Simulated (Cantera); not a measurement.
Input (Python, Cantera) and output of one run.

```python
import numpy as np
import cantera as ct

gas_names = """
    H HNO HNO2 HNO3 HO2 H2 H2O H2O2 N NH NH2 NH3 NH2OH NO NO2 NO3 N2 N2H2 N2H4 N2O O OH O2 O3 Si SiH
    SiH2 SiH3 SiH4 SiN SiO SiO2 Si2 Si2N Si3
""".split()
cond_names = """
    H2O(s) H2O(L) Si(cr) Si(L) SiO2(Lqz) SiO2(hqz) SiO2(L) Si2N2O(s) Si3N4(a)
""".split()


# ... load() reads the species with a 1 bar reference pressure and builds the phases ...
atoms = {
    'SiH4': {'Si': 1, 'H': 4},
    'N2O': {'N': 2, 'O': 1},
    'N2': {'N': 2},
}
top_T = {'Si2N2O(s)': 2100, 'Si3N4(a)': 2400}  # K; cautious upper limits of use, not melting points


# ... equilibrate(T, P, feed) seeds the gas with the atoms and calls Mixture.equilibrate('TP', solver="vcs", rtol=1e-11, max_steps=5000) ...
results = []
feed = {'SiH4': 1, 'N2O': 0.62, 'N2': 1.7}  # mol
for P in [5, 15, 45, 140, 410, 1200, 3700, 11000, 33000, 100000]:
    for T in [550, 700, 850, 1000, 1150, 1300, 1450, 1600, 1750]:
        mix = equilibrate(T, P, feed)
        results.append((T, P, feed, dict(zip(mix.species_names, mix.species_moles))))

for T, P, feed, n in results:
    print(f"{T:7g} {P:10.4g}  " + (" + ".join(c for c in cond_names if n.get(c, 0) > 1e-12) or "gas only"))
```

Result:

```
    550          5  SiO2(Lqz) + Si2N2O(s)
    700          5  SiO2(Lqz) + Si2N2O(s)
    850          5  SiO2(hqz) + Si2N2O(s)
   1000          5  SiO2(hqz) + Si2N2O(s)
   1150          5  SiO2(hqz) + Si2N2O(s)
   1300          5  SiO2(hqz) + Si2N2O(s)
   1450          5  Si2N2O(s)
   1600          5  Si(cr)
   1750          5  Si(L)
    550         15  SiO2(Lqz) + Si2N2O(s)
    700         15  SiO2(Lqz) + Si2N2O(s)
    850         15  SiO2(hqz) + Si2N2O(s)
   1000         15  SiO2(hqz) + Si2N2O(s)
   1150         15  SiO2(hqz) + Si2N2O(s)
   1300         15  SiO2(hqz) + Si2N2O(s)
   1450         15  Si2N2O(s)
   1600         15  Si(cr)
   1750         15  Si(L)
    550         45  SiO2(Lqz) + Si2N2O(s)
    700         45  SiO2(Lqz) + Si2N2O(s)
    850         45  SiO2(hqz) + Si2N2O(s)
   1000         45  SiO2(hqz) + Si2N2O(s)
   1150         45  SiO2(hqz) + Si2N2O(s)
   1300         45  SiO2(hqz) + Si2N2O(s)
   1450         45  SiO2(hqz) + Si2N2O(s)
   1600         45  Si2N2O(s)
   1750         45  Si(L)
    550        140  SiO2(Lqz) + Si2N2O(s)
    700        140  SiO2(Lqz) + Si2N2O(s)
    850        140  SiO2(hqz) + Si2N2O(s)
   1000        140  SiO2(hqz) + Si2N2O(s)
   1150        140  SiO2(hqz) + Si2N2O(s)
   1300        140  SiO2(hqz) + Si2N2O(s)
   1450        140  SiO2(hqz) + Si2N2O(s)
   1600        140  Si2N2O(s)
   1750        140  Si(L)
    550        410  SiO2(Lqz) + Si2N2O(s)
    700        410  SiO2(Lqz) + Si2N2O(s)
    850        410  SiO2(hqz) + Si2N2O(s)
   1000        410  SiO2(hqz) + Si2N2O(s)
   1150        410  SiO2(hqz) + Si2N2O(s)
   1300        410  SiO2(hqz) + Si2N2O(s)
   1450        410  SiO2(hqz) + Si2N2O(s)
   1600        410  SiO2(hqz) + Si2N2O(s)
   1750        410  Si(L) + Si2N2O(s)
    550       1200  SiO2(Lqz) + Si2N2O(s)
    700       1200  SiO2(Lqz) + Si2N2O(s)
    850       1200  SiO2(hqz) + Si2N2O(s)
   1000       1200  SiO2(hqz) + Si2N2O(s)
   1150       1200  SiO2(hqz) + Si2N2O(s)
   1300       1200  SiO2(hqz) + Si2N2O(s)
   1450       1200  SiO2(hqz) + Si2N2O(s)
   1600       1200  SiO2(hqz) + Si2N2O(s)
   1750       1200  Si2N2O(s)
    550       3700  SiO2(Lqz) + Si2N2O(s)
    700       3700  SiO2(Lqz) + Si2N2O(s)
    850       3700  SiO2(hqz) + Si2N2O(s)
   1000       3700  SiO2(hqz) + Si2N2O(s)
   1150       3700  SiO2(hqz) + Si2N2O(s)
   1300       3700  SiO2(hqz) + Si2N2O(s)
   1450       3700  SiO2(hqz) + Si2N2O(s)
   1600       3700  SiO2(hqz) + Si2N2O(s)
   1750       3700  Si2N2O(s)
    550    1.1e+04  SiO2(Lqz) + Si2N2O(s)
    700    1.1e+04  SiO2(Lqz) + Si2N2O(s)
    850    1.1e+04  SiO2(hqz) + Si2N2O(s)
   1000    1.1e+04  SiO2(hqz) + Si2N2O(s)
   1150    1.1e+04  SiO2(hqz) + Si2N2O(s)
   1300    1.1e+04  SiO2(hqz) + Si2N2O(s)
   1450    1.1e+04  SiO2(hqz) + Si2N2O(s)
   1600    1.1e+04  SiO2(hqz) + Si2N2O(s)
   1750    1.1e+04  SiO2(L) + Si2N2O(s)
    550    3.3e+04  SiO2(Lqz) + Si2N2O(s)
    700    3.3e+04  SiO2(Lqz) + Si2N2O(s)
    850    3.3e+04  SiO2(hqz) + Si2N2O(s)
   1000    3.3e+04  SiO2(hqz) + Si2N2O(s)
   1150    3.3e+04  SiO2(hqz) + Si2N2O(s)
   1300    3.3e+04  SiO2(hqz) + Si2N2O(s)
   1450    3.3e+04  SiO2(hqz) + Si2N2O(s)
   1600    3.3e+04  SiO2(hqz) + Si2N2O(s)
   1750    3.3e+04  SiO2(L) + Si2N2O(s)
    550      1e+05  SiO2(Lqz) + Si2N2O(s)
    700      1e+05  SiO2(Lqz) + Si2N2O(s)
    850      1e+05  SiO2(hqz) + Si2N2O(s)
   1000      1e+05  SiO2(hqz) + Si2N2O(s)
   1150      1e+05  SiO2(hqz) + Si2N2O(s)
   1300      1e+05  SiO2(hqz) + Si2N2O(s)
   1450      1e+05  SiO2(hqz) + Si2N2O(s)
   1600      1e+05  SiO2(hqz) + Si2N2O(s)
   1750      1e+05  SiO2(L) + Si2N2O(s)
```

Cantera equilibrium calculation (NASA polynomials, part measured and part estimated; ideal gas, pure solids and liquids). Mutual solubility and eutectic melting of coexisting phases are not modelled. The tables hold silica as quartz up to 1696 K and as liquid above; real silica turns to tridymite and cristobalite and melts near 1996 K.
